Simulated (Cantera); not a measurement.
Source: NASA polynomial tables (part measured, part estimated), evaluated in Cantera. Values are per mole of reaction as written; species without (g) are pure solids or liquids, kept so even where they would boil at 1 bar. TiO: taken at fixed stoichiometry.

O₃(g) + 8 TiCl₃(g) = Ti₂O₃ + 6 TiCl₄, with ΔH° = -2172.5 kJ and ΔS° = -1179.8 J/K at 300 K.

**Question.** How far is the shortcut ΔG° ≈ ΔH°(300 K) − T·ΔS°(300 K) from the full temperature-dependent value at 350, 375, 400, 425, 450, 475, 500, 525, 550 K?

**Answer.** 
```json
[
 {"T (K)": "350", "shortcut (kJ)": "-1759.5", "full (kJ)": "-1760.9", "difference (kJ)": "1.3", "difference in log10 K": "-0.20"},
 {"T (K)": "375", "shortcut (kJ)": "-1730.0", "full (kJ)": "-1733.0", "difference (kJ)": "2.9", "difference in log10 K": "-0.41"},
 {"T (K)": "400", "shortcut (kJ)": "-1700.5", "full (kJ)": "-1705.6", "difference (kJ)": "5.1", "difference in log10 K": "-0.66"},
 {"T (K)": "425", "shortcut (kJ)": "-1671.0", "full (kJ)": "-1678.7", "difference (kJ)": "7.7", "difference in log10 K": "-0.94"},
 {"T (K)": "450", "shortcut (kJ)": "-1641.5", "full (kJ)": "-1652.3", "difference (kJ)": "10.8", "difference in log10 K": "-1.25"},
 {"T (K)": "475", "shortcut (kJ)": "-1612.0", "full (kJ)": "-1626.4", "difference (kJ)": "14.4", "difference in log10 K": "-1.58"},
 {"T (K)": "500", "shortcut (kJ)": "-1582.5", "full (kJ)": "-1600.9", "difference (kJ)": "18.4", "difference in log10 K": "-1.92"},
 {"T (K)": "525", "shortcut (kJ)": "-1553.0", "full (kJ)": "-1575.9", "difference (kJ)": "22.8", "difference in log10 K": "-2.27"},
 {"T (K)": "550", "shortcut (kJ)": "-1523.5", "full (kJ)": "-1551.2", "difference (kJ)": "27.6", "difference in log10 K": "-2.62"}
]
```
The shortcut ignores the heat-capacity change of the reaction.
